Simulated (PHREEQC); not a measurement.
Predominance of Fe at 25 °C: total Fe 0.001 mol/kgw, in an inert sodium salt; pH is set by adding NaOH or an inert acid, and the ionic strength runs from 0.10 to 0.25 mol/kgw over the map. No CO2 enters from the air. The second axis is pe, inside the stability field of water, with full redox equilibrium. Solids allowed: Goethite, Magnetite. Others were left out.  Each point names the form that holds most of the Fe.

Model: ion-association model, wateq4f.dat, run in PHREEQC.

Q: Which form predominates at each of these points? (1) pH 9, pe -7 (Eh -0.41 V); (2) pH 11, pe 8 (Eh 0.47 V); (3) pH 1, pe 2 (Eh 0.12 V); (4) pH 4, pe -2.5 (Eh -0.15 V); (5) pH 11, pe 3.5 (Eh 0.21 V); (6) pH 8, pe -4 (Eh -0.24 V).

A: (1) Magnetite (solid); (2) Goethite (solid); (3) Fe+2; (4) Fe+2; (5) Goethite (solid); (6) Magnetite (solid).

Phases and species missing from the database can't appear, and slow reactions may keep a real system off this map.  Solid Fe(OH)2 and iron metal are not in the database.
